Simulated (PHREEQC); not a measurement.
Make-up at 75 °C: 0.0043 mol H3AsO4, 0.012 mol NaHCO3 and 0.00041 mol CuSO4 per kg of water. Closed to the air; pH follows from the charge balance.

Model: ion-association model, wateq4f.dat, run in PHREEQC.

Each row changes one thing in this solution. This is a speciation only: nothing precipitates in the calculation.

| case | pH | ionic strength (mol/kgw) | HCO3- (mol/kgw) | CO2 (mol/kgw) | H2AsO4- (mol/kgw) | HAsO4-2 (mol/kgw) | SI of Cu(OH)2 (Cu(OH)2) |
|---|---|---|---|---|---|---|---|
| as made | 6.33 | 0.0136 | 0.00625 | 0.00543 | 0.00341 | 0.000892 | +1.18 |
| NaHCO3 from 0.012 to 0.006 mol/kgw | … | 0.00744 | 0.00125 | 0.00462 | 0.00406 | 0.000235 | +0.56 |
| temperature from 75 to 40 °C | 6.33 | 0.0135 | 0.00636 | 0.00528 | 0.00351 | 0.000788 | +0.21 |
| diluted 5-fold with water | … | 0.00276 | 0.00129 | 0.00107 | 0.000694 | 0.000166 | … |
| temperature from 75 to 55 °C | 6.31 | 0.0135 | 0.00633 | 0.00531 | 0.00349 | 0.000806 | +0.63 |
| temperature from 75 to 70 °C | 6.32 | 0.0136 | 0.00627 | 0.00540 | 0.00344 | 0.000865 | … |
| CuSO4 from 0.00041 to 0.000451 mol/kgw | 6.32 | 0.0137 | 0.00620 | 0.00545 | 0.00341 | 0.000886 | … |

Fill in the missing entries.


- NaHCO3 from 0.012 to 0.006 mol/kgw, pH: 5.71
- diluted 5-fold with water, pH: 6.38
- diluted 5-fold with water, SI of Cu(OH)2 (Cu(OH)2): +1.01
- temperature from 75 to 70 °C, SI of Cu(OH)2 (Cu(OH)2): +1.04
- CuSO4 from 0.00041 to 0.000451 mol/kgw, SI of Cu(OH)2 (Cu(OH)2): +1.21

Some of these states are supersaturated (in Malachite, Cu(OH)2, for instance). Constants without temperature data keep their 25 °C values here. The database has no arsenate complexes of Cu.
